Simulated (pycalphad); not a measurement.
Source of the numbers: pycalphad with the COST 507 light-alloy database (1999); pressure 1 atm. No gas phase is included, though pure Mg would boil below 1650 K. These are 1990s assessments: newer ones move some temperatures and phases. Kinetics are ignored, which matters at the lower temperatures.

Molar enthalpy of Mg-1.02Cu-1.06Si (at.%) in equilibrium (SER reference):

```tsv
T (K)	H (kJ/mol)	phases
1650	50.62	LIQUID
1570	47.89	LIQUID
1490	45.15	LIQUID
1410	42.42	LIQUID
1330	39.68	LIQUID
1250	36.94	LIQUID
1170	34.21	LIQUID
1090	31.47	LIQUID
1010	28.74	LIQUID
970	27.37	LIQUID
930	26.01	LIQUID
850	15.66	HCP_A3 + LIQUID + MG2SI
770	12.61	HCP_A3 + LIQUID + MG2SI
730	10.77	HCP_A3 + MG2SI + CUMG2
690	9.60	HCP_A3 + MG2SI + CUMG2
610	7.30	HCP_A3 + MG2SI + CUMG2
530	5.08	HCP_A3 + MG2SI + CUMG2
450	2.92	HCP_A3 + MG2SI + CUMG2
370	0.83	HCP_A3 + MG2SI + CUMG2
```

Cooling from 930 K to 730 K, across the freezing range, releases 15.2 kJ/mol, or 616 J/g. The slope is 34 J/(mol K) in the liquid and 29 J/(mol K) just below the solidus, where it includes any heat of precipitation. Liquidus 907 K, solidus 752 K. Changes were sought between steps of 40 K, so a narrower field can be missed.

Database names, with the compositions (at.%) that they take in these runs: MG2SI: Mg 67 Si 33; CUMG2: Mg 67 Cu 33. HCP_A3 is hcp.
